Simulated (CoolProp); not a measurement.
A single-stage vapour-compression cycle with the fluid: evaporating at 256.15 K (dew point), condensing at 320.15 K (bubble point), superheat 0 K, subcooling 0 K, compressor efficiency 0.9, no pressure losses. The same conditions are run with several fluids, on thermodynamics alone (safety and materials aside).

Values from CoolProp's reference Helmholtz-energy equation of state of each fluid (n-perfluorobutane: Gao 2022; dimethyl ether: Wu 2011; trans-2-butene: Lemmon 2005; R134a: Tillner-Roth 1994; R1234yf: Lemmon 2022; vinyl chloride: Thol 2022).

Task: Rank n-perfluorobutane, dimethyl ether, trans-2-butene, R134a, R1234yf, vinyl chloride by cooling COP, highest first.

Result: vinyl chloride (2.88), trans-2-butene (2.76), dimethyl ether (2.74), R134a (2.50), R1234yf (2.25), n-perfluorobutane (1.52)

```
fluid              pressure ratio  discharge temperature (K)  refrigerating effect (kJ/kg)  volumetric capacity (kJ/m³)
-----------------  --------------  -------------------------  ----------------------------  ---------------------------
n-perfluorobutane            9.64                      320.2                          29.9                          183
dimethyl ether               7.56                      345.7                           302                          963
trans-2-butene               9.18                      329.4                           274                          360
R134a                        8.10                      332.8                           121                          930
R1234yf                      7.13                      320.1                          86.7                          844
vinyl chloride               8.15                      367.5                           260                          698
```

The compression ends wet for: n-perfluorobutane; R1234yf.
